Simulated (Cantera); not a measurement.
A closed system holds: 1 mol HMDSO, a varied amount of O₂, held at 8.70 mbar.

These are equilibrium values from Cantera (NASA tables, ideal gas, pure condensed phases), not measurements of a reactor. Candidate condensed phases: C, C₆H₆, C₇H₈, C₈H₁₈, H₂O, Si, SiC, SiO₂; 123 gas species. The feed counts by its element totals alone. Mutual solubility and eutectic melting of coexisting phases are not modelled. The tables hold silica as quartz up to 1696 K and as liquid above; real silica turns to tridymite and cristobalite and melts near 1996 K. Kinetics and transport are ignored.

Question: What condenses at these points (T in °C, n(O₂) in mol): (875, 2); (1275, 1.8); (1275, 2); (875, 0.95); (1225, 1.6); (1025, 2); (1225, 1.2); (1125, 0.75)?

Answer: 
```
T (°C)  n(O₂) in mol  condensed phases  Si condensed (%)
------  ------------  ----------------  ----------------
875                2          C + SiO₂             100.0
1275             1.8               SiC              85.0
1275               2        SiC + SiO₂              76.7
875             0.95    C + SiC + SiO₂             100.0
1225             1.6               SiC              95.0
1025               2          C + SiO₂             100.0
1225             1.2           C + SiC              99.7
1125            0.75           C + SiC              99.8
```
